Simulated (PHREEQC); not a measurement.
Dissolve 0.0057 mol SrCl2 and 0.14 mol Na2SO4 per kg of water at 20 °C. Closed to the air; pH follows from the charge balance.

Model: ion-association model, phreeqc.dat, run in PHREEQC.

No solid was allowed to form.

Order these S species by the share of S that they hold, largest first: SrSO4, NaSO4-, SO4-2.

SO4-2 (76 %), NaSO4- (22 %), SrSO4 (2.2 %)

The ionic strength is 0.363 mol/kgw. Examples of supersaturated solids here: Celestite. Others may be too.
